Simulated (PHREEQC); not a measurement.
Part of a PHREEQC output (ion-association model, phreeqc.dat) (species under 1e-09 mol/kgw left out):

```
Initial solution 1.

-----------------------------Solution composition------------------------------

	Elements           Molality       Moles

	N(5)              2.250e-03   2.250e-03
	P                 3.300e-03   3.300e-03

----------------------------Description of solution----------------------------

                                       pH  =   2.390      Charge balance
                                       pe  =   4.000
    Specific Conductance (µS/cm,  27°C)  = 1740
                        Density (g/cm³)  =   0.99678
                               Volume (L)  =   1.00369
                        Activity of water  =   1.000
                 Ionic strength (mol/kgw)  =   4.349e-03
                       Mass of water (kg)  =   1.000e+00
                 Total alkalinity (eq/kg)  =  -5.550e-03
                       Temperature (°C)  =  27.00
                  Electrical balance (eq)  =  -8.315e-12
 Percent error, 100*(Cat-|An|)/(Cat+|An|)  =  -0.00
                               Iterations  =   8
                                  Total H  = 1.110246e+02
                                  Total O  = 5.552617e+01

----------------------------Distribution of species----------------------------

                                               Log       Log       Log    mole V
   Species          Molality    Activity  Molality  Activity     Gamma  cm³/mol

   H+              4.349e-03   4.075e-03    -2.362    -2.390    -0.028      0.00
   H2O             5.551e+01   9.998e-01     1.744    -0.000     0.000     18.08
N(5)          2.250e-03
   NO3-            2.250e-03   2.092e-03    -2.648    -2.680    -0.032     29.71
P             3.300e-03
   H2PO4-          2.099e-03   1.958e-03    -2.678    -2.708    -0.030     33.20
   H3PO4           1.201e-03   1.203e-03    -2.920    -2.920     0.000     47.51
   HPO4-2          3.992e-08   3.016e-08    -7.399    -7.521    -0.122      6.77

------------------------------Saturation indices-------------------------------

  Phase               SI** log IAP   log K(300 K,   1 atm)

  H2(g)           -12.83    -15.94   -3.11  H2
  H2O(g)           -1.45     -0.00    1.45  H2O
  O2(g)           -56.96    -59.86   -2.91  O2

**For a gas, SI = log10(fugacity). Fugacity = pressure * phi / 1 atm.
  For ideal gases, phi = 1.
```

Question: What share of the P does its main species hold, and what mean charge does dissolved P carry?

Answer: H2PO4- holds 64 % of the P; over all its species the charge per P is -0.64.

Precipitation was switched off in this run. Species that the database lacks are ignored. Rows of some solids may be left out of the saturation table. The pe isn't typed and stays at its default of 4, so the indices of metals, sulfur and redox gases mean little.
